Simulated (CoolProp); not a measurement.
A single-stage vapour-compression cycle with the fluid: evaporating at 258.15 K (dew point), condensing at 289.15 K (bubble point), superheat 10 K, subcooling 2 K, compressor efficiency 0.65, no pressure losses. The same conditions are run with several fluids, on thermodynamics alone (safety and materials aside).

Model: reference Helmholtz-energy equation of state of each fluid (isobutane: Bücker 2006; R1234ze(E): Thol 2016; sulfur hexafluoride: Guder 2009; trans-2-butene: Lemmon 2005; R21: Platzer 1990; CHF3 (R23): Penoncello 2003), in CoolProp. The equations of Platzer and Polt are older, rougher fits.

```csv
fluid,cooling COP,pressure ratio,discharge temperature (K),refrigerating effect (kJ/kg),volumetric capacity (kJ/m³)
isobutane,4.88,3.00,311.2,(withheld),761
R1234ze(E),4.81,3.13,311.6,163,1050
sulfur hexafluoride,4.18,2.36,305.2,70.8,(withheld)
trans-2-butene,4.94,3.30,(withheld),370,505
R21,4.92,3.65,346.8,228,(withheld)
CHF3 (R23),3.70,2.32,327.4,126,8160
```

### Question
What belongs in the gaps?

### Answer

- isobutane, refrigerating effect (kJ/kg): 317
- sulfur hexafluoride, volumetric capacity (kJ/m³): 4380
- trans-2-butene, discharge temperature (K): 318.9
- R21, volumetric capacity (kJ/m³): 388
